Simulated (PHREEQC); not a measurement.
Model water analysis in mmol/kgw, 25 °C, pH 7.95:

```json
[
 {"constituent": "Na", "mmol/kgw": "185"},
 {"constituent": "K", "mmol/kgw": "21.1"},
 {"constituent": "Ca", "mmol/kgw": "3.53"},
 {"constituent": "Mg", "mmol/kgw": "35.1"},
 {"constituent": "Cl", "mmol/kgw": "253"},
 {"constituent": "S(6)", "mmol/kgw": "23.4"},
 {"constituent": "Alkalinity (meq/kgw)", "mmol/kgw": "0.577"},
 {"constituent": "B", "mmol/kgw": "1.21"}
]
```

Cl is adjusted to close the charge balance.
Valence states are taken as typed.

Equilibrium calculation in PHREEQC: Pitzer model, pitzer.dat.

Q: Give the saturation index SI = log(IAP/K) of Halite (NaCl), Syngenite (K2Ca(SO4)2:H2O), Kieserite (MgSO4:H2O), before anything precipitates. Which could form?

A: Halite -3.25; Syngenite -5.26; Kieserite -4.24. All of them are undersaturated. (pH 7.95.)
